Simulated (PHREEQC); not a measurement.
Predominance of As at 25 °C: total As 1e-06 mol/kgw, in an inert sodium salt; pH is set by adding NaOH or an inert acid, and the ionic strength runs from 0.0010 to 0.14 mol/kgw over the map. No CO2 enters from the air. The second axis is pe, inside the stability field of water, with full redox equilibrium. The run lets Arsenolite, As_native precipitate or redissolve, and no other solid.  Each point names the form that holds most of the As.

Equilibrium calculation in PHREEQC: ion-association model, wateq4f.dat.

Which form predominates at each of these points? (1) pH 10, pe 2 (Eh 0.12 V); (2) pH 13, pe 6.5 (Eh 0.38 V); (3) pH 9, pe 3.5 (Eh 0.21 V); (4) pH 6, pe 12.5 (Eh 0.74 V); (5) pH 5, pe -1 (Eh -0.06 V); (6) pH 1, pe 17 (Eh 1.01 V); (7) pH 13, pe -8.5 (Eh -0.50 V).

(1) HAsO4-2; (2) AsO4-3; (3) HAsO4-2; (4) H2AsO4-; (5) H3AsO3 (aq); (6) H3AsO4 (aq); (7) AsO4-3.

Phases and species missing from the database can't appear, and slow reactions may keep a real system off this map.
